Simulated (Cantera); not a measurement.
Standard-state values (1 bar) from the NASA 1993 polynomials, evaluated with Cantera. Values are per mole of reaction as written; species without (g) are pure solids or liquids, kept so even where they would boil at 1 bar.

Problem. Between 1448 and 1748 K, where is each reaction favourable under standard conditions?
- 2 F(g) + SrO → O(g) + SrF2

Solution. 
- 2 F(g) + SrO → O(g) + SrF2: ΔG° is -352 kJ at 1448 K and -319 kJ at 1748 K; it stays negative (K > 1). ΔH° is -504 kJ and ΔS° -106 J/K at 1748 K.
